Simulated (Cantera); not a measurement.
What does this Cantera script print?

```python
import numpy as np
import cantera as ct

gas_names = """
    Br Br2 N N2 Si SiBr SiBr2 SiBr3 SiBr4 SiN Si2 Si2N Si3
""".split()
cond_names = """
    Br2(cr) Br2(L) Si(cr) Si(L) Si3N4(a)
""".split()


def load(file, names, dense=False):
    # The tables refer to 1 bar. Condensed volumes are neglected.
    table = {s.name: s for s in ct.Species.list_from_file(file)}
    out = []
    for n in names:
        d = dict(table[n].input_data)
        d["thermo"] = dict(d["thermo"], **{"reference-pressure": 1e5})
        if dense:
            d["equation-of-state"] = {"model": "constant-volume", "density": "1e6 g/cm^3"}
        out.append(ct.Species.from_dict(d))
    return out


gas = ct.Solution(thermo="ideal-gas", species=load("nasa_gas.yaml", gas_names))
cond = {s.name: ct.Solution(thermo="fixed-stoichiometry", species=[s], name=s.name)
        for s in load("nasa_condensed.yaml", cond_names, dense=True)}
atoms = {
    'Si': {'Si': 1},
    'Br2': {'Br': 2},
    'N2': {'N': 2},
}
top_T = {'Si3N4(a)': 2400}  # K; cautious upper limits of use, not melting points


def equilibrate(T, P, feed):
    n = {}
    for name, mol in feed.items():
        for a, k in atoms[name].items():
            n[a] = n.get(a, 0.0) + k * mol
    gas.TPX = T, P, n
    mass = sum(n.values()) * gas.mean_molecular_weight
    gas.equilibrate("TP")
    valid = [c for c in cond.values() if c.min_temp <= T <= top_T.get(c.name, c.max_temp)]
    mix = ct.Mixture([(gas, mass / gas.mean_molecular_weight)] + [(c, 0.0) for c in valid])
    mix.T, mix.P = T, P
    mix.equilibrate("TP", solver="vcs", rtol=1e-11, max_steps=5000)
    return mix


results = []
feed = {'Si': 1, 'Br2': 2.7, 'N2': 3.7}  # mol
T = 1450  # K
for P in [1, 5.2, 27, 140, 720, 3700, 19000, 100000]:
    mix = equilibrate(T, P, feed)
    results.append((T, P, feed, dict(zip(mix.species_names, mix.species_moles))))
    x = sorted(zip(gas.X, gas.species_names), reverse=True)
    print(f"T = {T:g} K  P = {P:g} Pa  gas = {mix.phase_moles(0):.4g} mol")
    print("   x: " + "  ".join(f"{s} {v:.3e}" for v, s in x if v > 0.001))
    print("   condensed (mol): " + ("  ".join(f"{mix.phase(i).name} {mix.phase_moles(i):.4g}"
          for i in range(1, mix.n_phases) if mix.phase_moles(i) > 1e-12) or "none"))
```

Output:

```
T = 1450 K  P = 1 Pa  gas = 8.099 mol
   x: N2 4.569e-01  Br 4.196e-01  SiBr2 1.229e-01
   condensed (mol): none
T = 1450 K  P = 5.2 Pa  gas = 8.078 mol
   x: N2 4.581e-01  Br 4.180e-01  SiBr2 1.216e-01  SiBr3 1.646e-03
   condensed (mol): none
T = 1450 K  P = 27 Pa  gas = 7.86 mol
   x: N2 4.707e-01  Br 4.012e-01  SiBr2 1.087e-01  SiBr4 1.115e-02  SiBr3 7.333e-03
   condensed (mol): none
T = 1450 K  P = 140 Pa  gas = 6.855 mol
   x: N2 5.397e-01  Br 3.118e-01  SiBr4 8.271e-02  SiBr2 4.966e-02  SiBr3 1.350e-02  Br2 2.637e-03
   condensed (mol): none
T = 1450 K  P = 720 Pa  gas = 6.17 mol
   x: N2 5.997e-01  Br 2.308e-01  SiBr4 1.495e-01  Br2 7.434e-03  SiBr3 6.405e-03  SiBr2 6.191e-03
   condensed (mol): none
T = 1450 K  P = 3700 Pa  gas = 5.965 mol
   x: N2 6.203e-01  Br 1.870e-01  SiBr4 1.655e-01  Br2 2.508e-02  SiBr3 1.704e-03
   condensed (mol): none
T = 1450 K  P = 19000 Pa  gas = 5.765 mol
   x: N2 6.418e-01  SiBr4 1.729e-01  Br 1.262e-01  Br2 5.862e-02
   condensed (mol): none
T = 1450 K  P = 100000 Pa  gas = 5.592 mol
   x: N2 6.616e-01  SiBr4 1.786e-01  Br2 9.101e-02  Br 6.853e-02
   condensed (mol): none
```

These are equilibrium values from Cantera (NASA tables, ideal gas, pure condensed phases), not measurements of a reactor. The tables' values for SiBr3, SiBr are old estimates; treat these amounts as uncertain.
